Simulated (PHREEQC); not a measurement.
A solution holds 0.19 mol KOH, 0.019 mol Fe(NO3)3 and 0.00045 mol CuSO4 per kg of water, at 25 °C. Closed to the air; pH follows from the charge balance.

Computed with PHREEQC (ion-association model, wateq4f.dat).

### Question
Give the saturation index SI = log(IAP/K) of Goethite (FeOOH), Cu(OH)2 (Cu(OH)2), Hematite (Fe2O3), Cu2(OH)3NO3 (Cu2(OH)3NO3), before anything precipitates. Which could form?

### Answer
Goethite +7.85; Cu(OH)2 +1.09; Hematite +17.72; Cu2(OH)3NO3 -4.09. Supersaturated: Goethite, Cu(OH)2, Hematite. (pH 12.90.)

The database's constant for dissolved Cu(OH)2 is higher than later reviews accept.
